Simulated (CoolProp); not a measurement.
The fluid at 266.99 K and 2.37 MPa is throttled through a valve to 0.726 MPa with no heat exchange. The same conditions are run with several fluids, on thermodynamics alone (safety and materials aside).

Values from CoolProp's reference Helmholtz-energy equation of state of each fluid (C2F6 (R116): Lemmon 2006; R1234yf: Lemmon 2022; R1123: Akasaka 2020; propane: Lemmon 2009; R22: Kamei 1995).

| fluid | temperature change (K) | final phase | final density (kg/m³) |
|---|---|---|---|
| C2F6 (R116) | … | … | 175 |
| R1234yf | +0.4 | liquid | 1200 |
| R1123 | -6.9 | two-phase, vapour fraction 0.053 | 406 |
| propane | +0.4 | liquid | … |
| R22 | +0.4 | liquid | 1300 |

**Question.** What belongs in the gaps?

**Answer.** 
- C2F6 (R116), temperature change (K): -25.3
- C2F6 (R116), final phase: two-phase, vapour fraction 0.318
- propane, final density (kg/m³): 537
